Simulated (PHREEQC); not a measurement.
Na2HPO4 is added in steps, without added water, to 1 kg of water holding 0.0072 mol/kgw K2CO3, 1.2e-05 mol/kgw H4SiO4 and 0.00014 mol/kgw KH2PO4, at 25 °C. O2 is buffered at 0.21 atm. No CO2 enters from the air. Solids allowed: Quartz. Others were left out.

Base run: PHREEQC, ion-association model, phreeqc.dat. Each further column changes one thing. The table gives pH.

```tsv
Na2HPO4 added (mol)	base	diluted 5-fold with water	7.2e-05 mol/kgw HF added	K2CO3 from 0.0072 to 0.072 mol/kgw	no solid may form
0	10.90	10.59	10.88	11.30	10.90
0.001375	10.86	10.54	10.85	11.26	10.86
0.00275	10.83	10.50	10.81	11.23	10.83
0.0055	10.77	10.42	10.75	11.17	10.77
0.006875	10.74	10.39	10.72	11.14	10.74
0.00825	10.71	10.36	10.69	11.11	10.71
0.009625	10.68	10.33	10.67	11.09	10.68
0.01238	10.63	10.27	10.62	11.05	10.63
0.01375	10.61	10.24	10.59	11.03	10.61
0.01512	10.58	10.22	10.57	11.01	10.58
0.0165	10.56	10.19	10.55	10.99	10.56
0.01925	10.52	10.15	10.51	10.95	10.52
0.02063	10.50	10.13	10.49	10.94	10.50
0.022	10.48	10.11	10.47	10.92	10.48
```

 SiF6-2 is the database's only silicon fluoride.
